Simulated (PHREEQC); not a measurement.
PHREEQC input (ion-association model, wateq4f.dat):

```
SOLUTION_SPECIES
  PO4-3 + 3H+ = H3PO4  # constants of phreeqc.dat
    -log_k 21.721
    -delta_h -10.1 kJ
SOLUTION 1
  temp 80
  units mol/kgw
  pH 7 charge
  P 0.019
  S(6) 0.016
  Na 0.032
END
```

Output (species under 1e-10 mol/kgw left out):

```
Initial solution 1.

-----------------------------Solution composition------------------------------

	Elements           Molality       Moles

	Na                3.200e-02   3.200e-02
	P                 1.900e-02   1.900e-02
	S(6)              1.600e-02   1.600e-02

----------------------------Description of solution----------------------------

                                       pH  =   2.445      Charge balance
                                       pe  =   4.000
                        Activity of water  =   0.999
                 Ionic strength (mol/kgw)  =   4.402e-02
                       Mass of water (kg)  =   1.000e+00
                 Total alkalinity (eq/kg)  =  -1.900e-02
                       Temperature (°C)  =  80.00
                  Electrical balance (eq)  =  -1.259e-14
 Percent error, 100*(Cat-|An|)/(Cat+|An|)  =  -0.00
                               Iterations  =  10
                                  Total H  = 1.110694e+02
                                  Total O  = 5.564622e+01

----------------------------Distribution of species----------------------------

                                               Log       Log       Log    mole V
   Species          Molality    Activity  Molality  Activity     Gamma  cm³/mol

   H+              4.243e-03   3.585e-03    -2.372    -2.445    -0.073      0.00
   H2O             5.551e+01   9.988e-01     1.744    -0.001     0.000     18.54
Na            3.200e-02
   Na+             3.121e-02   2.537e-02    -1.506    -1.596    -0.090     (0)
   NaSO4-          7.868e-04   6.445e-04    -3.104    -3.191    -0.087     (0)
   NaHPO4-         1.210e-08   9.914e-09    -7.917    -8.004    -0.087     (0)
P             1.900e-02
   H2PO4-          1.089e-02   8.921e-03    -1.963    -2.050    -0.087     (0)
   H3PO4           8.109e-03   8.191e-03    -2.091    -2.087     0.004     (0)
   HPO4-2          4.526e-07   2.004e-07    -6.344    -6.698    -0.354     (0)
   NaHPO4-         1.210e-08   9.914e-09    -7.917    -8.004    -0.087     (0)
S(6)          1.600e-02
   SO4-2           8.564e-03   3.777e-03    -2.067    -2.423    -0.356     (0)
   HSO4-           6.649e-03   5.394e-03    -2.177    -2.268    -0.091     (0)
   NaSO4-          7.868e-04   6.445e-04    -3.104    -3.191    -0.087     (0)

------------------------------Saturation indices-------------------------------

  Phase               SI** log IAP   log K(353 K,   1 atm)

  H2(g)           -12.89    -16.24   -3.35  H2
  H2O(g)           -0.31     -0.00    0.31  H2O
  Mirabilite       -6.67     -5.62    1.05  Na2SO4:10H2O
  O2(g)           -41.81    -44.91   -3.11  O2
  Thenardite       -5.37     -5.61   -0.24  Na2SO4

**For a gas, SI = log10(fugacity). Fugacity = pressure * phi / 1 atm.
  For ideal gases, phi = 1.
```

No solid was allowed to form. Complexes and solids missing from the database can't appear. H3PO4, which wateq4f.dat lacks, is added to it with the constant of phreeqc.dat. At this temperature some constants are extrapolated from 25 °C, and those without enthalpy data are left unchanged. Rows of some solids may be left out of the saturation table. The pe isn't typed and stays at its default of 4, so the indices of metals, sulfur and redox gases mean little. Solids whose constants lack an enthalpy keep their 25 °C log K in the table.
